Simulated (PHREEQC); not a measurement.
Predominance of Fe at 25 °C: total Fe 0.0004 mol/kgw, Br 0.00017, in an inert sodium salt; pH is set by adding NaOH or an inert acid, and the ionic strength runs from 0.10 to 0.25 mol/kgw over the map. No CO2 enters from the air. The second axis is pe, inside the stability field of water, with full redox equilibrium. The run lets Hematite, Magnetite precipitate or redissolve, and no other solid.  Each point names the form that holds most of the Fe.

The numbers come from PHREEQC with the ion-association model, wateq4f.dat.

At pe = -1, how does the predominant form change with pH (grid from 2 to 13, step 1)?

Fe+2 at pH 2 to 5; Hematite (solid) at pH 6 to 13.

At pe = 0.5, how does the predominant form change with pH (grid from 1 to 13, step 1)?

Fe+2 at pH 1 to 4; Hematite (solid) at pH 5 to 13.

Phases and species missing from the database can't appear, and slow reactions may keep a real system off this map.  Solid Fe(OH)2 and iron metal are not in the database. Bromine and chlorine redox is not in the database.
